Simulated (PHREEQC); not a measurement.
Synthetic water in mmol/kgw, 25 °C, pH 6.6, pe 11:

```tsv
constituent	mmol/kgw
Na	1.82
K	0.317
Ca	0.131
Mg	0.144
Cl	0.419
S(6)	0.606
Alkalinity (meq/kgw)	1.17
Si	0.000626
Ba	0.02
```

Valence states are taken as typed.

Model: ion-association model, wateq4f.dat, run in PHREEQC.

This is a speciation only: nothing precipitates in the calculation.

**Question.** Order these Ca species by the share of Ca that they hold, largest first: CaSO4, CaHCO3+, Ca+2.

**Answer.** Ca+2 (92 %), CaSO4 (6.4 %), CaHCO3+ (1.1 %)

The pH is 6.60 and the ionic strength 0.00356 mol/kgw. The solution is supersaturated, for example in Barite, so a real one may precipitate; this is no full list. Complexes and solids missing from the database can't appear.
